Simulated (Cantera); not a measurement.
Source: NASA polynomial tables (part measured, part estimated), evaluated in Cantera. Values are per mole of reaction as written; species without (g) are pure solids or liquids, kept so even where they would boil at 1 bar.

TiCl4(g) + TiCl2 = 2 TiCl3(g)

```json
[
 {"T (K)": "548", "ΔH° (kJ)": "?", "ΔS° (J/K)": "?", "ΔG° (kJ)": "?", "log10 K": "?"},
 {"T (K)": "598", "ΔH° (kJ)": "195.0", "ΔS° (J/K)": "179.7", "ΔG° (kJ)": "87.5", "log10 K": "-7.65"},
 {"T (K)": "648", "ΔH° (kJ)": "?", "ΔS° (J/K)": "?", "ΔG° (kJ)": "?", "log10 K": "?"},
 {"T (K)": "698", "ΔH° (kJ)": "?", "ΔS° (J/K)": "?", "ΔG° (kJ)": "?", "log10 K": "?"},
 {"T (K)": "748", "ΔH° (kJ)": "?", "ΔS° (J/K)": "?", "ΔG° (kJ)": "?", "log10 K": "?"},
 {"T (K)": "798", "ΔH° (kJ)": "191.5", "ΔS° (J/K)": "174.7", "ΔG° (kJ)": "52.1", "log10 K": "-3.41"},
 {"T (K)": "848", "ΔH° (kJ)": "190.6", "ΔS° (J/K)": "173.6", "ΔG° (kJ)": "43.4", "log10 K": "-2.67"},
 {"T (K)": "898", "ΔH° (kJ)": "189.6", "ΔS° (J/K)": "172.5", "ΔG° (kJ)": "34.7", "log10 K": "-2.02"}
]
```

Question: Complete the blanks.

Answer: 
- 548, ΔH° (kJ): 195.8
- 548, ΔS° (J/K): 181.1
- 548, ΔG° (kJ): 96.5
- 548, log10 K: -9.20
- 648, ΔH° (kJ): 194.2
- 648, ΔS° (J/K): 178.4
- 648, ΔG° (kJ): 78.6
- 648, log10 K: -6.33
- 698, ΔH° (kJ): 193.3
- 698, ΔS° (J/K): 177.1
- 698, ΔG° (kJ): 69.7
- 698, log10 K: -5.22
- 748, ΔH° (kJ): 192.5
- 748, ΔS° (J/K): 175.9
- 748, ΔG° (kJ): 60.9
- 748, log10 K: -4.25
